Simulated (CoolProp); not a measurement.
The fluid at 298.15 K and 6.5 MPa is throttled through a valve to 1.77 MPa with no heat exchange. The same conditions are run with several fluids, on thermodynamics alone (safety and materials aside).

The numbers come from the reference Helmholtz-energy equation of state of each fluid (R1132(E): Akasaka 2024; carbonyl sulfide: Lemmon 2006; isopentane: Lemmon 2006; n-nonane: Lemmon 2006; R125: Lemmon 2005) in CoolProp.

### Question
Rank R1132(E), carbonyl sulfide, isopentane, n-nonane, R125 by temperature change (K), highest first.

### Answer
n-nonane (+2.0), isopentane (+1.8), carbonyl sulfide (+0.5), R1132(E) (-0.5), R125 (-0.9)

```tsv
fluid	final density (kg/m³)
R1132(E)	919
carbonyl sulfide	991
isopentane	616
n-nonane	714
R125	1200
```
